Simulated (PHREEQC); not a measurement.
PHREEQC input (ion-association model, wateq4f.dat):

```
SOLUTION 1
  temp 25
  units mol/kgw
  pH 7 charge
  S(6) 0.184
  Cl 0.083
  Li 0.083
  Mg 0.054
END
```

Output:

```
Initial solution 1.

-----------------------------Solution composition------------------------------

	Elements           Molality       Moles

	Cl                8.300e-02   8.300e-02
	Li                8.300e-02   8.300e-02
	Mg                5.400e-02   5.400e-02
	S(6)              1.840e-01   1.840e-01

----------------------------Description of solution----------------------------

                                       pH  =   0.981      Charge balance
                                       pe  =   4.000
                        Activity of water  =   0.991
                 Ionic strength (mol/kgw)  =   3.544e-01
                       Mass of water (kg)  =   1.000e+00
                 Total alkalinity (eq/kg)  =  -2.600e-01
                       Temperature (°C)  =  25.00
                  Electrical balance (eq)  =   2.454e-13
 Percent error, 100*(Cat-|An|)/(Cat+|An|)  =   0.00
                               Iterations  =  11
                                  Total H  = 1.112724e+02
                                  Total O  = 5.624222e+01

----------------------------Distribution of species----------------------------

                                               Log       Log       Log    mole V
   Species          Molality    Activity  Molality  Activity     Gamma  cm³/mol

   H+              1.346e-01   1.045e-01    -0.871    -0.981    -0.110      0.00
   OH-             1.438e-13   9.495e-14   -12.842   -13.023    -0.180     (0)
   H2O             5.551e+01   9.912e-01     1.744    -0.004     0.000     18.07
Cl            8.300e-02
   Cl-             8.300e-02   5.548e-02    -1.081    -1.256    -0.175     (0)
H(0)          1.425e-13
   H2              7.127e-14   7.733e-14   -13.147   -13.112     0.035     (0)
Li            8.300e-02
   Li+             7.994e-02   5.795e-02    -1.097    -1.237    -0.140     (0)
   LiSO4-          3.064e-03   2.152e-03    -2.514    -2.667    -0.154     (0)
Mg            5.400e-02
   Mg+2            3.456e-02   1.058e-02    -1.461    -1.976    -0.514     (0)
   MgSO4           1.944e-02   2.109e-02    -1.711    -1.676     0.035     (0)
   MgOH+           4.955e-13   3.642e-13   -12.305   -12.439    -0.134     (0)
O(0)          0.000e+00
   O2              0.000e+00   0.000e+00   -66.200   -66.164     0.035     (0)
S(6)          1.840e-01
   HSO4-           1.254e-01   8.643e-02    -0.902    -1.063    -0.162     (0)
   SO4-2           3.614e-02   8.506e-03    -1.442    -2.070    -0.628     (0)
   MgSO4           1.944e-02   2.109e-02    -1.711    -1.676     0.035     (0)
   LiSO4-          3.064e-03   2.152e-03    -2.514    -2.667    -0.154     (0)

------------------------------Saturation indices-------------------------------

  Phase               SI** log IAP   log K(298 K,   1 atm)

  Brucite         -16.86     -0.02   16.84  Mg(OH)2
  Epsomite         -1.93     -4.07   -2.14  MgSO4:7H2O
  H2(g)            -9.96    -13.11   -3.15  H2
  H2O(g)           -1.51     -0.00    1.51  H2O
  O2(g)           -63.27    -66.16   -2.89  O2

**For a gas, SI = log10(fugacity). Fugacity = pressure * phi / 1 atm.
  For ideal gases, phi = 1.
```

This is a speciation only: nothing precipitates in the calculation. Species that the database lacks are ignored. Rows of some solids may be left out of the saturation table. The pe isn't typed and stays at its default of 4, so the indices of metals, sulfur and redox gases mean little.
